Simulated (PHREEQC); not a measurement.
Predominance of Mn at 25 °C: total Mn 0.0001 mol/kgw, Cl 0.0015, in an inert sodium salt; pH is set by adding NaOH or an inert acid, and the ionic strength runs from 0.0061 to 0.41 mol/kgw over the map. No CO2 enters from the air. The second axis is log10 of total C(4) in mol/kgw; Mn is present as Mn(2), closed to oxygen. Solids allowed: Rhodochrosite, Pyrochroite. Others were left out.  Each point names the form that holds most of the Mn.

All values are PHREEQC results (ion-association model, wateq4f.dat), not measurements.

```
log total C(4) | pH from 2 to 12 in steps of 0.62
    -1 | A A A A A A A B B B B B B B B B B
  -1.5 | A A A A A A A B B B B B B B B B B
    -2 | A A A A A A A B B B B B B B B B C
  -2.5 | A A A A A A A A B B B B B B B B C
    -3 | A A A A A A A A B B B B B B B B C
  -3.5 | A A A A A A A A A B B B B B B C C
    -4 | A A A A A A A A A A B B B B B C C
  -4.5 | A A A A A A A A A A A A A C C C C
    -5 | A A A A A A A A A A A A A C C C C
  -5.5 | A A A A A A A A A A A A A C C C C
    -6 | A A A A A A A A A A A A A C C C C
  -6.5 | A A A A A A A A A A A A A C C C C
    -7 | A A A A A A A A A A A A A C C C C
```

Key: A = Mn+2, B = Rhodochrosite (solid), C = Pyrochroite (solid).

Phases and species missing from the database can't appear, and slow reactions may keep a real system off this map.
